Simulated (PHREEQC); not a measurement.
Consider water at 85 °C with 0.0021 mol/kgw HF, 0.00062 mol/kgw (CH3)4NF and 0.0008 mol/kgw H3PO4. Closed to the air; pH follows from the charge balance.

The numbers come from PHREEQC with the ion-association model, phreeqc.dat.

This is a speciation only: nothing precipitates in the calculation.

**Question.** Predict the pH.

**Answer.** pH 3.17.

**Question.** In which forms is F present?

**Answer.** HF 76 %, F- 24 % of the F.

(CH3)4N+ isn't in the database: it is added as a free cation with an ion size of 4 Å. Constants without temperature data keep their 25 °C values here.
